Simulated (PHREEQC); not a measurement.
Solution A (0.0012 mol/kgw (CH3)4NCl and 0.0059 mol/kgw K2HPO4) is mixed with solution B (0.038 mol H2SO4, 6.5e-05 mol ZnSO4 and 0.0036 mol NiSO4 per kg of water) at 14 °C; shares are by mass of water, 1 kg in all. Oxygen alone is held at its pressure in air (log pO2 = -0.68). CO2 from the air is kept out. The run lets Zn(OH)2-e, Zn4(OH)6SO4, Zn5(OH)8Cl2, Zn3(PO4)2:4w, Ni(OH)2, Ni3(PO4)2, Ni4(OH)6SO4, Goslarite, Morenosite precipitate or redissolve, and no other solid.

Equilibrium calculation in PHREEQC: ion-association model, wateq4f.dat.

**Question.** Predict pH, HPO4-2 (mol/kgw), H2PO4- (mol/kgw) at share of solution B = 0, 0.6, 1.

**Answer.** 
```
share of solution B    pH  HPO4-2 (mol/kgw)  H2PO4- (mol/kgw)
-------------------  ----  ----------------  ----------------
0                    9.44           0.00579           2.42e-5
0.6                  1.61           2.72e-9          0.000653
1                    1.37                 0                 0
```

Complexes and solids missing from the database can't appear. (CH3)4N+ isn't in the database: it is added as a free cation with an ion size of 4 Å. H3PO4, which wateq4f.dat lacks, is added to it with the constant of phreeqc.dat. Away from 25 °C the constants follow the database's enthalpies or fits; those with neither stay at their 25 °C values. The database has no phosphate complexes of Zn, Ni.
